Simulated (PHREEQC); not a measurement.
Solution (25 °C): 0.55 mol Mg(NO3)2, 0.00017 mol Ag2SO4 and 0.017 mol Sr(NO3)2 per kg of water. Closed to the air; pH follows from the charge balance.

Computed with PHREEQC (ion-association model, wateq4f.dat).

Each row changes one thing in this solution. This is a speciation only: nothing precipitates in the calculation.

```tsv
case	pH	MgOH+ (mol/kgw)	SI of Brucite (Mg(OH)2)
as made	6.06	1.17e-6	-5.46
Sr(NO3)2 replaced by Fe(NO3)3 at the same molality	2.34	2.26e-10	-12.90
Ag2SO4 from 0.00017 to 1.7e-05 mol/kgw	6.06	1.17e-6	-5.46
Ag2SO4 replaced by Li2SO4 at the same molality	6.06	1.17e-6	-5.46
0.43 mol/kgw AgNO3 added	6.00	1.14e-6	-5.54
Ag2SO4 replaced by AgNO3 at the same molality	6.06	1.17e-6	-5.46
```

The ionic strength passes 0.7 mol/kgw, the rough limit of the ion-association models, in every such run. Some of these states are supersaturated (in Hematite (slow to form), Goethite (slow to form), for instance).
